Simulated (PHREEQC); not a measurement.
Part of a PHREEQC output (ion-association model, phreeqc.dat) (species under 1e-09 mol/kgw left out):

```
Initial solution 1.

-----------------------------Solution composition------------------------------

	Elements           Molality       Moles

	F                 1.850e-01   1.850e-01
	N(-3)             3.500e-02   3.500e-02

----------------------------Description of solution----------------------------

                                       pH  =   2.390      Charge balance
                                       pe  =   4.000
    Specific Conductance (µS/cm,  25°C)  = 5021
                        Density (g/cm³)  =   0.99879
                               Volume (L)  =   1.00551
                        Activity of water  =   0.996
                 Ionic strength (mol/kgw)  =   3.972e-02
                       Mass of water (kg)  =   1.000e+00
                 Total alkalinity (eq/kg)  =  -1.500e-01
                       Temperature (°C)  =  25.00
                  Electrical balance (eq)  =   5.191e-11
 Percent error, 100*(Cat-|An|)/(Cat+|An|)  =   0.00
                               Iterations  =   8
                                  Total H  = 1.113024e+02
                                  Total O  = 5.550622e+01

----------------------------Distribution of species----------------------------

                                               Log       Log       Log    mole V
   Species          Molality    Activity  Molality  Activity     Gamma  cm³/mol

   H+              4.719e-03   4.073e-03    -2.326    -2.390    -0.064      0.00
   H2O             5.551e+01   9.964e-01     1.744    -0.002     0.000     18.07
F             1.850e-01
   HF              1.319e-01   1.331e-01    -0.880    -0.876     0.004     12.50
   F-              2.637e-02   2.180e-02    -1.579    -1.662    -0.083     -1.16
   HF2-            1.335e-02   1.114e-02    -1.875    -1.953    -0.079     22.22
N(-3)         3.500e-02
   NH4+            3.500e-02   2.862e-02    -1.456    -1.543    -0.087     18.10
   NH3             3.969e-09   4.005e-09    -8.401    -8.397     0.004     24.42

------------------------------Saturation indices-------------------------------

  Phase               SI** log IAP   log K(298 K,   1 atm)

  H2(g)           -12.83    -15.93   -3.10  H2
  H2O(g)           -1.50     -0.00    1.50  H2O
  NH3(g)          -10.19     -8.40    1.80  NH3
  O2(g)           -57.63    -60.52   -2.89  O2

**For a gas, SI = log10(fugacity). Fugacity = pressure * phi / 1 atm.
  For ideal gases, phi = 1.
```

Problem. What share of the F does its main species hold, and what mean charge does dissolved F carry?

Solution. HF holds 71 % of the F; over all its species the charge per F is -0.21.

This is a speciation only: nothing precipitates in the calculation. Species that the database lacks are ignored. Rows of some solids may be left out of the saturation table. The pe isn't typed and stays at its default of 4, so the indices of metals, sulfur and redox gases mean little. The printed conductance leaves out ions that have no diffusion coefficient in the database.
